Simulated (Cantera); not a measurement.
Stirred combustor or abatement burner

A perfectly stirred reactor is fed with C2H4 : O2 : N2 = 1 : 2.14 : 8.06 (molar parts), equivalence ratio 1.4, at 5.00 bar; it is adiabatic with a 350 K inlet, and is followed from long to short residence time, starting on the burning branch (τ in s: 0.1, 0.046, 0.021, 0.0093, 0.0042, 0.0019, 0.00086, 0.00039, 0.00017, 7.9e-05).

Model: GRI-Mech 3.0 (53 species, 325 reactions), integrated in Cantera. GRI-Mech 3.0 was tuned for natural gas; its chemistry of ethylene as a main component is partial and can be far from experiment.

| τ (s) | T (K) | x C2H4 | x O2 | x CO | x NO2 | x CO2 |
|---|---|---|---|---|---|---|
| 0.10 | 2290 | 8.89e-7 | 3.16e-5 | 0.104 | 3.13e-9 | 0.0616 |
| 0.046 | 2288 | 1.72e-6 | 5.23e-5 | 0.104 | 4.21e-9 | 0.0616 |
| 0.021 | 2285 | 3.20e-6 | 8.88e-5 | 0.104 | 5.75e-9 | 0.0616 |
| 0.0093 | 2280 | 5.85e-6 | 0.000154 | 0.104 | 7.92e-9 | 0.0616 |
| 0.0042 | 2273 | 1.03e-5 | 0.000263 | 0.104 | 1.06e-8 | 0.0615 |
| 0.0019 | 2263 | 1.78e-5 | 0.000446 | 0.103 | 1.40e-8 | 0.0614 |
| 0.00086 | 2250 | 3.09e-5 | 0.000755 | 0.103 | 1.79e-8 | 0.0612 |
| 0.00039 | 2232 | 5.50e-5 | 0.00128 | 0.103 | 2.20e-8 | 0.0607 |
| 0.00017 | 2207 | 0.000105 | 0.00224 | 0.103 | 2.58e-8 | 0.0597 |
| 7.9e-5 | 2176 | 0.000203 | 0.00387 | 0.104 | 2.79e-8 | 0.0580 |
x: mole fraction; the columns are a selection and need not sum to one.
